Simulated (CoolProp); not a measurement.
The fluid at 293.15 K and 0.0489 MPa is throttled through a valve to 0.00661 MPa with no heat exchange. The same conditions are run with several fluids, on thermodynamics alone (safety and materials aside).

Values from CoolProp's reference Helmholtz-energy equation of state of each fluid (R141b: Lemmon 2006; 1-butene: Lemmon 2005; R1234ze(Z): Akasaka 2019; R507A: Lemmon 2003; CHF3 (R23): Penoncello 2003). Blends and air are pseudo-pure fits.

Task: Rank R141b, 1-butene, R1234ze(Z), R507A, CHF3 (R23) by temperature change (K), highest first.

Result: CHF3 (R23) (-0.6), R507A (-0.8), 1-butene (-1.2), R1234ze(Z) (-1.8), R141b (-2.1)

```
fluid       final density (kg/m³)
----------  ---------------------
R141b                       0.320
1-butene                    0.153
R1234ze(Z)                  0.312
R507A                       0.269
CHF3 (R23)                  0.190
```
